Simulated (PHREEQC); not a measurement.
Dissolve 0.0035 mol/kgw PbCl2 and 0.064 mol/kgw HNO3 at 25 °C. It is in equilibrium with CO2 at log p = -1 (atm). Otherwise closed; pH follows from the charge balance.

The numbers come from PHREEQC with the ion-association model, wateq4f.dat.

| quantity | before | after |
|---|---|---|
| pH | 1.27 | 1.28 |
| ionic strength (mol/kgw) | 0.0722 | 0.101 |
| Pb+2 (mol/kgw) | 0.00236 | 0.00986 |
| PbNO3+ (mol/kgw) | 0.000880 | 0.00318 |
| PbCl+ (mol/kgw) | 0.000256 | 0.00434 |
| HCO3- (mol/kgw) | 3.48e-8 | 3.63e-8 |
| SI of Cotunnite (PbCl2) | -2.79 | -0.93 |
| SI of Cerrusite (PbCO3) | -6.49 | -5.90 |

Question: Which change was made?
(A) diluted 100-fold with water
(B) HNO3 from 0.064 to 0.64 mol/kgw
(C) HNO3 from 0.064 to 0.128 mol/kgw
(D) PbCl2 from 0.0035 to 0.0175 mol/kgw
(E) 0.025 mol/kgw LiF added

Answer: D, PbCl2 from 0.0035 to 0.0175 mol/kgw

Precipitation was switched off in this run.
